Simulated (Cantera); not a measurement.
Feed: 1 mol Ti(NMe2)4, 0.13 mol CH4, 20 mol N2, equilibrated at 1650 K.

Cantera equilibrium calculation (NASA polynomials, part measured and part estimated; ideal gas, pure solids and liquids). Candidate condensed phases: C, C6H6, C7H8, C8H18, Ti, TiC, TiN; 93 gas species. The feed counts by its element totals alone. TiN, TiC: taken at fixed stoichiometry. Condensed phases not in the tables: solid solutions among these carbides, nitrides and lower oxides. Equilibrium is a limit: real reactors are often held back by kinetics, nucleation or transport.

x: gas mole fraction; n: condensed amount in mol.

```tsv
P (Pa)	x N2	x H2	x H	x HCN	x CH4	x HNC	n C(graphite)	n TiC(s)	n TiN(s)
10	0.640	0.353	(withheld)	0.00131	1.66e-8	3.45e-5	7.08	1.00	0
32	0.640	0.355	(withheld)	0.00132	5.36e-8	3.46e-5	7.08	1.00	0
100	0.641	0.356	(withheld)	0.00132	1.68e-7	3.47e-5	7.08	1.00	0
320	0.641	0.357	(withheld)	0.00132	5.40e-7	3.47e-5	7.08	1.00	0
1000	0.641	0.357	(withheld)	0.00132	1.69e-6	3.47e-5	7.08	1.00	0
3200	0.641	0.357	(withheld)	0.00132	5.42e-6	3.47e-5	7.08	1.00	0
10000	0.641	0.357	(withheld)	0.00132	1.69e-5	3.47e-5	7.08	1.00	0
32000	0.636	0.362	(withheld)	0.00133	5.58e-5	3.48e-5	8.08	0	1.00
100000	0.636	0.362	(withheld)	0.00133	0.000174	3.48e-5	8.08	0	1.00
```

Q: Some entries are withheld; supply them.

A: 
- 10, x H: 0.00540
- 32, x H: 0.00303
- 100, x H: 0.00171
- 320, x H: 0.000959
- 1000, x H: 0.000543
- 3200, x H: 0.000303
- 10000, x H: 0.000172
- 32000, x H: 9.67e-5
- 100000, x H: 5.47e-5
